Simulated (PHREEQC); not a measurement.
A solution holds 0.13 mol/kgw KHSO4, 5.4e-05 mol/kgw NaHF2, 0.001 mol/kgw FeCl2 and 0.067 mol/kgw CuCl2, at 20 °C. It is in equilibrium with CO2 at log p = -2 (atm). Otherwise closed; pH follows from the charge balance.

Model: ion-association model, phreeqc.dat, run in PHREEQC.

### Question
Give the saturation index SI = log(IAP/K) of Sylvite (KCl), Melanterite (FeSO4:7H2O), before anything precipitates. Which could form?

### Answer
Sylvite -3.01; Melanterite -3.55. All of them are undersaturated. (pH 1.27.)

Fluoro complexes past AlF4- and FeF3 are missing from the database.
